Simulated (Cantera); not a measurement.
Charge: 1 mol NF₃, 0.12 mol SO₂, 0.34 mol N₂, held at 2073.15 K and 67.0 mbar.

Method: chemical equilibrium by Gibbs-energy minimisation in Cantera with the NASA 1993 tables (ideal gas, pure condensed phases). The tables' values for SOF₂, SF₃ are old estimates; treat these amounts as uncertain. The numbers say what is thermodynamically allowed, not how fast it happens.

```
species    before     after
-------  --------  --------
F           0.748     0.755
N₂          0.214     0.211
SO₂        0.0214    0.0256
SOF₂      0.00593   5.91e-5
SF₄      0.000119   9.85e-9
SO₂F₂    0.000227   2.22e-7
SF₃      0.000309   8.97e-7
S         1.50e-6  0.000186
F₂       0.000122   3.53e-6
SO       0.000318   0.00387
```
Gas species are given as mole fractions.

**Question.** Name the change that produced these shifts.
A) SO₂ from 0.12 to 0.56 mol
B) temperature from 2073.15 K to 3125 K
C) SO₂ from 0.12 to 0.021 mol
D) pressure from 67.0 mbar to 1.90 mbar

**Answer.** D, pressure from 67.0 mbar to 1.90 mbar. The tables' values for SOF₂ are old estimates; treat these amounts as uncertain
